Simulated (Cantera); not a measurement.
**Dilute partial oxidation**

An isothermal, constant-pressure homogeneous reactor starts with C2H6 : O2 : N2 = 0.0035 : 0.018 : 1 (molar parts), equivalence ratio 0.68, at 1025 K and 190000 Pa.

Cantera simulation using GRI-Mech 3.0 (53 species, 325 reactions); the numbers are that mechanism's predictions, not measurements.

```json
[
 {"t (s)": "7.00e-5", "x C2H6": "0.00343", "x O2": "0.0176", "x HCO": "<1e-12", "x H2O": "3.24e-12", "x CH2CO": "<1e-12", "x O": "<1e-12", "x NO": "<1e-12"},
 {"t (s)": "0.000449", "x C2H6": "0.00343", "x O2": "0.0176", "x HCO": "<1e-12", "x H2O": "1.61e-10", "x CH2CO": "<1e-12", "x O": "<1e-12", "x NO": "<1e-12"},
 {"t (s)": "0.00288", "x C2H6": "0.00343", "x O2": "0.0176", "x HCO": "<1e-12", "x H2O": "5.77e-9", "x CH2CO": "<1e-12", "x O": "3.67e-12", "x NO": "<1e-12"},
 {"t (s)": "0.0185", "x C2H6": "0.00343", "x O2": "0.0176", "x HCO": "<1e-12", "x H2O": "1.95e-7", "x CH2CO": "8.05e-12", "x O": "1.09e-11", "x NO": "<1e-12"},
 {"t (s)": "0.118", "x C2H6": "0.00339", "x O2": "0.0176", "x HCO": "<1e-12", "x H2O": "2.27e-5", "x CH2CO": "1.42e-8", "x O": "1.05e-10", "x NO": "<1e-12"},
 {"t (s)": "0.759", "x C2H6": "1.72e-12", "x O2": "0.00704", "x HCO": "5.60e-12", "x H2O": "0.0102", "x CH2CO": "5.16e-11", "x O": "3.79e-7", "x NO": "3.48e-10"},
 {"t (s)": "4.86", "x C2H6": "<1e-12", "x O2": "0.00570", "x HCO": "<1e-12", "x H2O": "0.0103", "x CH2CO": "<1e-12", "x O": "1.95e-8", "x NO": "5.93e-10"},
 {"t (s)": "31.2", "x C2H6": "<1e-12", "x O2": "0.00562", "x HCO": "<1e-12", "x H2O": "0.0103", "x CH2CO": "<1e-12", "x O": "1.70e-10", "x NO": "4.57e-10"},
 {"t (s)": "200", "x C2H6": "<1e-12", "x O2": "0.00562", "x HCO": "<1e-12", "x H2O": "0.0103", "x CH2CO": "<1e-12", "x O": "4.96e-11", "x NO": "2.67e-9"}
]
```
x: mole fraction; the columns are a selection and need not sum to one.

Equilibrium at this temperature and pressure: C2H6 <1e-12, O2 0.00562, HCO <1e-12, H2O 0.0103, CH2CO <1e-12, O 1.81e-11, NO 7.49e-6 (gas phase only).
